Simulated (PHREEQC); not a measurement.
Consider water at 20 °C with 24 mmol/kgw HF, 0.035 mmol/kgw (CH3)4NF, 26 mmol/kgw (NH4)2SiF6 and 48 mmol/kgw H3PO4. Closed to the air; pH follows from the charge balance.

Computed with PHREEQC (ion-association model, wateq4f.dat).

Each row changes one thing in this solution. No solid was allowed to form.

```
case                                         pH  ionic strength (mol/kgw)  H3PO4 (mol/kgw)  HF (mol/kgw)  H2PO4- (mol/kgw)  H2F2 (mol/kgw)  SI of Quartz (SiO2)
-----------------------------------------  ----  ------------------------  ---------------  ------------  ----------------  --------------  -------------------
as made                                    1.80                    0.0971           0.0302        0.0200            0.0178         0.00128                -2.98
H3PO4 from 0.048 to 0.48 mol/kgw              …                     0.148            0.410        0.0208            0.0700         0.00140                -2.06
(CH3)4NF from 3.5e-05 to 0.000175 mol/kgw  1.80                    0.0972           0.0301        0.0202            0.0179         0.00129                -3.00
HF left out                                1.84                    0.0947                …       0.00428            0.0188         5.83e-5                +0.96
diluted 10-fold with water                    …                    0.0114          0.00142       0.00262           0.00338               …                +0.24
```

Task: Fill in the missing entries.

Result: 
- H3PO4 from 0.048 to 0.48 mol/kgw, pH: 1.24
- HF left out, H3PO4 (mol/kgw): 0.0292
- diluted 10-fold with water, pH: 2.47
- diluted 10-fold with water, H2F2 (mol/kgw): 2.15e-5

Some of these states are supersaturated (in Quartz (slow to form), Chalcedony (slow to form), for instance). (CH3)4N+ isn't in the database: it is added as a free cation with an ion size of 4 Å. H3PO4, which wateq4f.dat lacks, is added to it with the constant of phreeqc.dat. SiF6-2 is the database's only silicon fluoride.
